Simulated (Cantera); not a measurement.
A perfectly stirred reactor is fed with CH4 : H2O = 1 : 0.58 (molar parts), at 0.180 bar; it is held at 1973 K, and followed from long to short residence time.

Computed with Cantera and GRI-Mech 3.0 (53 species, 325 reactions). GRI-Mech 3.0 stops at C3 and has no aromatics, soot or wall deposition, so with more carbon than oxygen in the feed, carbon stays in small species such as C2H2 where larger ones or solid carbon would form.

One state of this run: x CH4 = 0.0731; x H2O = 0.196; x CH2CO = 0.000123; x HCO = 3.13e-7; x H2O2 = 1.46e-11; x H = 0.00172. x: mole fraction; the columns are a selection and need not sum to one.

Which value of τ (s) does it belong to?
A) 0.11
B) 0.030
C) 1.4
D) 0.0084

D, 0.0084
